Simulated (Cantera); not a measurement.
A perfectly stirred reactor is fed with 3.51 % C2H4, 20.3 % O2, 76.2 % N2, equivalence ratio 0.52, at 398 Torr; it is adiabatic with a 725 K inlet, and is followed from long to short residence time, starting on the burning branch (τ in s: 0.083, 0.041, 0.021, 0.01, 0.0051, 0.0026, 0.0013, 0.00064, 0.00032, 0.00016, 7.9e-05, 4e-05).

Detailed kinetics in Cantera: GRI-Mech 3.0 (53 species, 325 reactions). GRI-Mech 3.0 was tuned for natural gas; its chemistry of ethylene as a main component is partial and can be far from experiment.

One state of this run: T (K) = 1877; x C2H4 = 1.69e-5; x O2 = 0.0973; x N2O = 2.82e-7; x NO = 4.06e-5; x H2 = 0.00125. x: mole fraction; the columns are a selection and need not sum to one.

### Question
Which value of τ (s) does it belong to?
A. 4.0e-5
B. 0.0051
C. 0.00032
D. 7.9e-5

### Answer
B, 0.0051
